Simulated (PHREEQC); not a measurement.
## Hard or scaling water: an equilibrium model

Solution (10 °C): 0.02 mol BaCl2, 0.024 mol NaHCO3 and 5.3e-07 mol H4SiO4 per kg of water. Closed to the air; pH follows from the charge balance.

All values are PHREEQC results (ion-association model, phreeqc.dat), not measurements.

Q: Give the saturation index SI = log(IAP/K) of Quartz (SiO2), SiO2(a) (SiO2), before anything precipitates. Which could form?

A: Quartz -2.06; SiO2(a) -3.43. All of them are undersaturated. (pH 8.11.)

Away from 25 °C the constants follow the database's enthalpies or fits; those with neither stay at their 25 °C values.
